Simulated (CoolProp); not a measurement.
The fluid at 453.17 K and 0.343 MPa expands adiabatically to 0.0284 MPa with isentropic efficiency 0.8. The same conditions are run with several fluids, on thermodynamics alone (safety and materials aside).

Values from CoolProp's reference Helmholtz-energy equation of state of each fluid (dimethyl carbonate: Zhou 2011; CHF3 (R23): Penoncello 2003; the fluoroketone C6F12O (FK-5-1-12): McLinden 2015; benzene: Thol 2012; isobutane: Bücker 2006).

Problem. Rank dimethyl carbonate, CHF3 (R23), the fluoroketone C6F12O (FK-5-1-12), benzene, isobutane by work (kJ/kg), highest first.

Solution. isobutane (118), CHF3 (R23) (90.7), benzene (85.9), dimethyl carbonate (75.4), the fluoroketone C6F12O (FK-5-1-12) (22.4)

```
fluid                                final temperature (K)  final density (kg/m³)
-----------------------------------  ---------------------  ---------------------
dimethyl carbonate                                   399.2                  0.775
CHF3 (R23)                                           347.8                  0.689
the fluoroketone C6F12O (FK-5-1-12)                  428.4                   2.54
benzene                                              392.4                  0.684
isobutane                                            398.9                  0.499
```
